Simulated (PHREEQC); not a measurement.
PHREEQC input (Pitzer model, pitzer.dat):

```
SOLUTION 1
  temp 25
  units mol/kgw
  pH 7 charge
  S(6) 0.0023
  Na 0.0023
  K 0.00027
  Cl 0.17
  Li 0.17
END
```

Output (species under 1e-10 mol/kgw left out):

```
Initial solution 1.

-----------------------------Solution composition------------------------------

	Elements           Molality       Moles

	Cl                1.700e-01   1.700e-01
	K                 2.700e-04   2.700e-04
	Li                1.700e-01   1.700e-01
	Na                2.300e-03   2.300e-03
	S(6)              2.300e-03   2.300e-03

----------------------------Description of solution----------------------------

                                       pH  =   2.812      Charge balance
                                       pe  =   4.000
    Specific Conductance (µS/cm,  25°C)  = 16443
                        Density (g/cm³)  =   1.00152
                               Volume (L)  =   1.00596
                        Activity of water  =   0.994
                 Ionic strength (mol/kgw)  =   1.767e-01
                       Mass of water (kg)  =   1.000e+00
                 Total alkalinity (eq/kg)  =  -2.030e-03
                       Temperature (°C)  =  25.00
                  Electrical balance (eq)  =   2.149e-13
 Percent error, 100*(Cat-|An|)/(Cat+|An|)  =   0.00
                               Iterations  =  12
                         Gamma iterations  =   3
                      Osmotic coefficient  =   0.93789
                         Density of water  =   0.99704
                                  Total H  = 1.110145e+02
                                  Total O  = 5.551542e+01

----------------------------Distribution of species----------------------------

                                                    MacInnes  MacInnes
                                MacInnes       Log       Log       Log    mole V
   Species          Molality    Activity  Molality  Activity     Gamma  cm³/mol

   H+              1.912e-03   1.542e-03    -2.719    -2.812    -0.093      0.00
   H2O             5.551e+01   9.942e-01     1.744    -0.003     0.000     18.07
Cl            1.700e-01
   Cl-             1.700e-01   1.234e-01    -0.770    -0.909    -0.139     18.43
K             2.700e-04
   K+              2.700e-04   2.055e-04    -3.569    -3.687    -0.119      9.32
Li            1.700e-01
   Li+             1.700e-01   1.366e-01    -0.770    -0.864    -0.095     -1.05
Na            2.300e-03
   Na+             2.300e-03   1.789e-03    -2.638    -2.747    -0.109     -0.96
S(6)          2.300e-03
   SO4-2           2.182e-03   5.211e-04    -2.661    -3.283    -0.622     16.36
   HSO4-           1.180e-04   7.655e-05    -3.928    -4.116    -0.188     40.63

------------------------------Saturation indices-------------------------------

  Phase               SI** log IAP   log K(298 K,   1 atm)

  Arcanite         -8.78    -10.66   -1.88  K2SO4
  Glaserite       -16.57    -20.37   -3.80  NaK3(SO4)2
  H2O(g)           -1.51     -0.00    1.50  H2O
  Halite           -5.24     -3.66    1.58  NaCl
  Mirabilite       -7.56     -8.80   -1.24  Na2SO4:10H2O
  Misenite        -58.54    -69.35  -10.81  K8H6(SO4)7
  Sylvite          -5.50     -4.60    0.90  KCl
  Thenardite       -8.48     -8.78   -0.30  Na2SO4

**For a gas, SI = log10(fugacity). Fugacity = pressure * phi / 1 atm.
  For ideal gases, phi = 1.
```

Precipitation was switched off in this run. Species that the database lacks are ignored. Rows of some solids may be left out of the saturation table. The pe isn't typed and stays at its default of 4, so the indices of metals, sulfur and redox gases mean little.
